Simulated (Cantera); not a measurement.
A closed system holds: 1 mol CHF3, 1.2 mol F2, 10 mol H2, equilibrated at 0.270 bar.

Method: chemical equilibrium by Gibbs-energy minimisation in Cantera with the NASA 1993 tables (ideal gas, pure condensed phases). Candidate condensed phases: C, C6H6, C7H8, C8H18; 110 gas species. Ions and electrons are included (thermal ionisation). Rates play no part. All values below are at 3000 K.

Base state: H2 0.408, HF 0.367, H 0.194, C2H2 (acetylene) 0.0254, C2H 0.00208, C3 0.00116, F 0.00108, C4H2 0.000659 (mole fractions); condensed: C(graphite).

Q: What changes in the equilibrium state with this change: CHF3 replaced by CH3F?

A: 
| species | before | after |
|---|---|---|
| H2 | 0.408 | 0.520 |
| HF | 0.367 | 0.228 |
| H | 0.194 | 0.219 |
| C2H2 (acetylene) | 0.0254 | 0.0284 |
| CF | 0.000125 | 6.45e-5 |
| C2HF | 1.55e-5 | 8.46e-6 |
| C(graphite), mol | 0.0892 | 0 |

Q: What changes in the equilibrium state with this change: pressure from 0.270 bar to 1.33 mbar?

A: 
```tsv
species	before	after
H	0.194	0.701
HF	0.367	0.212
F	0.00108	0.0350
H2	0.408	0.0263
C2H2 (acetylene)	0.0254	0.000176
C	0.000188	0.0125
C6H2	1.81e-5	1.47e-9
CH3	2.64e-5	9.96e-9
C4H2	0.000659	4.95e-7
C2H2 (vinylidene)	8.00e-5	5.56e-7
CH2	2.92e-5	6.18e-7
C(graphite), mol	0.0892	0
```
